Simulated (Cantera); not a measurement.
A closed system holds: 1 mol CHF₃, 0.028 mol CH₄, held at 577 °C and 0.520 bar.

Method: chemical equilibrium by Gibbs-energy minimisation in Cantera with the NASA 1993 tables (ideal gas, pure condensed phases). Candidate condensed phases: C, C₆H₆, C₇H₈, C₈H₁₈; 95 gas species. Condensed phases not in the tables: fluorocarbon polymer. Gases not in the tables: C₂F₆ and larger saturated fluorocarbons. Rates play no part.

Base state: HF 0.702, CF₄ 0.298, H₂F₂ 1.88e-5 (mole fractions); condensed: C(graphite).

Problem. What changes in the equilibrium state with this change: 0.45 mol Cl₂ added?

Solution. 
```tsv
species	before	after
HCl	0	0.461
CF₄	0.298	0.368
HF	0.702	0.150
Cl₂	0	0.0118
CClF₃	0	0.00893
CCl₂F₂	0	0.000348
CCl₃F	0	1.52e-5
H₂F₂	1.88e-5	8.56e-7
C(graphite), mol	0.556	0.342
```
